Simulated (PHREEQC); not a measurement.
Part of a PHREEQC output (ion-association model, phreeqc.dat) (species under 1e-09 mol/kgw left out):

```
Initial solution 1.

-----------------------------Solution composition------------------------------

	Elements           Molality       Moles

	Cl                8.336e-03   8.336e-03
	Na                3.600e-05   3.600e-05
	S(6)              1.200e-03   1.200e-03
	Zn                4.300e-03   4.300e-03

----------------------------Description of solution----------------------------

                                       pH  =   2.744      Charge balance
                                       pe  =   4.000
    Specific Conductance (µS/cm,  25°C)  = 1699
                        Density (g/cm³)  =   0.99766
                               Volume (L)  =   1.00304
                        Activity of water  =   1.000
                 Ionic strength (mol/kgw)  =   1.477e-02
                       Mass of water (kg)  =   1.000e+00
                 Total alkalinity (eq/kg)  =  -2.100e-03
                       Temperature (°C)  =  25.00
                  Electrical balance (eq)  =   6.352e-11
 Percent error, 100*(Cat-|An|)/(Cat+|An|)  =   0.00
                               Iterations  =   6
                                  Total H  = 1.110145e+02
                                  Total O  = 5.551102e+01

----------------------------Distribution of species----------------------------

                                               Log       Log       Log    mole V
   Species          Molality    Activity  Molality  Activity     Gamma  cm³/mol

   H+              2.001e-03   1.801e-03    -2.699    -2.744    -0.046      0.00
   H2O             5.551e+01   9.997e-01     1.744    -0.000     0.000     18.07
Cl            8.336e-03
   Cl-             8.281e-03   7.314e-03    -2.082    -2.136    -0.054     18.16
   ZnCl+           5.471e-05   4.838e-05    -4.262    -4.315    -0.053    -13.88
   ZnCl2           3.693e-07   3.705e-07    -6.433    -6.431     0.001    102.03
   ZnCl3-          3.439e-09   3.041e-09    -8.464    -8.517    -0.053     16.96
Na            3.600e-05
   Na+             3.591e-05   3.185e-05    -4.445    -4.497    -0.052     -1.35
   NaSO4-          9.008e-08   8.010e-08    -7.045    -7.096    -0.051     14.52
S(6)          1.200e-03
   SO4-2           8.087e-04   5.018e-04    -3.092    -3.299    -0.207     14.85
   ZnSO4           2.881e-04   2.891e-04    -3.540    -3.539     0.001     21.71
   HSO4-           9.929e-05   8.788e-05    -4.003    -4.056    -0.053     40.36
   Zn(SO4)2-2      1.921e-06   1.179e-06    -5.716    -5.928    -0.212    -12.69
   NaSO4-          9.008e-08   8.010e-08    -7.045    -7.096    -0.051     14.52
Zn            4.300e-03
   Zn+2            3.955e-03   2.457e-03    -2.403    -2.610    -0.207    -25.09
   ZnSO4           2.881e-04   2.891e-04    -3.540    -3.539     0.001     21.71
   ZnCl+           5.471e-05   4.838e-05    -4.262    -4.315    -0.053    -13.88
   Zn(SO4)2-2      1.921e-06   1.179e-06    -5.716    -5.928    -0.212    -12.69
   ZnCl2           3.693e-07   3.705e-07    -6.433    -6.431     0.001    102.03
   ZnCl3-          3.439e-09   3.041e-09    -8.464    -8.517    -0.053     16.96
   ZnOH+           1.690e-09   1.495e-09    -8.772    -8.825    -0.053     (0)

------------------------------Saturation indices-------------------------------

  Phase               SI** log IAP   log K(298 K,   1 atm)

  H2(g)           -13.54    -16.64   -3.10  H2
  H2O(g)           -1.50     -0.00    1.50  H2O
  Halite           -8.20     -6.63    1.57  NaCl
  O2(g)           -56.21    -59.10   -2.89  O2
  Zn(OH)2(e)       -8.62      2.88   11.50  Zn(OH)2

**For a gas, SI = log10(fugacity). Fugacity = pressure * phi / 1 atm.
  For ideal gases, phi = 1.
```

Task: What share of the Zn does its main species hold, and what mean charge does dissolved Zn carry?

Result: Zn+2 holds 92 % of the Zn; over all its species the charge per Zn is 1.85.

No solid was allowed to form. Rows of some solids may be left out of the saturation table. The pe isn't typed and stays at its default of 4, so the indices of metals, sulfur and redox gases mean little.
